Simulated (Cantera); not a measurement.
What does this Cantera script print?

```python
import numpy as np
import cantera as ct

gas = ct.Solution("gri30.yaml")
gas.TPX = 1225, 460000, {'C2H4': 0.0099, 'O2': 0.0051, 'N2': 1, 'H2': 0.059}
reactor = ct.IdealGasConstPressureReactor(gas, energy="off", clone=False)
net = ct.ReactorNet([reactor])
net.rtol, net.atol = 1e-08, 1e-18
show = ['C2H4', 'O2', 'NO', 'OH', 'CH2O']
times = np.geomspace(0.0005, 10, 13)

steps = ct.SolutionArray(gas, extra=["t"])
rows = []
print(f"{'t/s':>10s}{'T/K':>9s}{'P/Pa':>11s}" + "".join(f"{s:>11s}" for s in show))
for t in times:
    while net.time < t:
        t_next = net.step()
        steps.append(gas.state, t=t_next)
    rows.append([np.interp(t, steps.t, y) for y in (steps.T, steps.P, *steps(*show).X.T)])
    print(f"{t:10.3e}{rows[-1][0]:9.1f}{rows[-1][1]:11.4g}" + "".join(f"{x:11.3e}" for x in rows[-1][2:]))
rate = np.gradient(steps.T, steps.t)
print("integrator steps:", len(steps.t))
if steps.T.max() > steps.T[0] + 200:
    print(f"time of steepest temperature rise: {steps.t[rate.argmax()]:.4e} s")
gas.TPX = 1225, 460000, {'C2H4': 0.0099, 'O2': 0.0051, 'N2': 1, 'H2': 0.059}
gas.equilibrate("TP")
print(f"equilibrium (TP): T = {gas.T:.1f} K  " + "  ".join(f"{s} {gas[s].X[0]:.3e}" for s in show))
```

Result:

```
       t/s      T/K       P/Pa       C2H4         O2         NO         OH       CH2O
 5.000e-04   1225.0    4.6e+05  7.503e-03  3.556e-03  7.421e-11  3.241e-07  1.176e-04
 1.141e-03   1225.0    4.6e+05  6.091e-03  2.437e-03  1.459e-10  1.486e-07  8.552e-05
 2.605e-03   1225.0    4.6e+05  4.866e-03  1.440e-03  1.882e-10  5.291e-08  4.599e-05
 5.946e-03   1225.0    4.6e+05  3.963e-03  7.446e-04  1.949e-10  1.540e-08  2.117e-05
 1.357e-02   1225.0    4.6e+05  3.382e-03  3.492e-04  1.856e-10  4.097e-09  8.907e-06
 3.098e-02   1225.0    4.6e+05  3.032e-03  1.518e-04  1.751e-10  1.153e-09  3.489e-06
 7.071e-02   1225.0    4.6e+05  2.814e-03  5.955e-05  1.659e-10  3.952e-10  1.244e-06
 1.614e-01   1225.0    4.6e+05  2.658e-03  1.821e-05  1.545e-10  1.884e-10  3.553e-07
 3.684e-01   1225.0    4.6e+05  2.525e-03  2.822e-06  1.327e-10  1.310e-10  5.345e-08
 8.409e-01   1225.0    4.6e+05  2.395e-03  7.735e-08  8.794e-11  1.174e-10  2.288e-09
 1.919e+00   1225.0    4.6e+05  2.223e-03  4.917e-11  3.127e-11  1.083e-10  8.966e-10
 4.381e+00   1225.0    4.6e+05  1.935e-03  4.143e-17  3.531e-12  9.414e-11  8.855e-10
 1.000e+01   1225.0    4.6e+05  1.507e-03  2.060e-18  6.171e-14  7.536e-11  8.586e-10
integrator steps: 1850
equilibrium (TP): T = 1225.0 K  C2H4 2.951e-05  O2 4.741e-26  NO 1.220e-16  OH 6.983e-15  CH2O 1.200e-09
```

Cantera simulation using GRI-Mech 3.0 (53 species, 325 reactions); the numbers are that mechanism's predictions, not measurements. GRI-Mech 3.0 was tuned for natural gas; its chemistry of ethylene as a main component is partial and can be far from experiment. GRI-Mech 3.0 stops at C3 and has no aromatics, soot or wall deposition, so with more carbon than oxygen in the feed, carbon stays in small species such as C2H2 where larger ones or solid carbon would form.
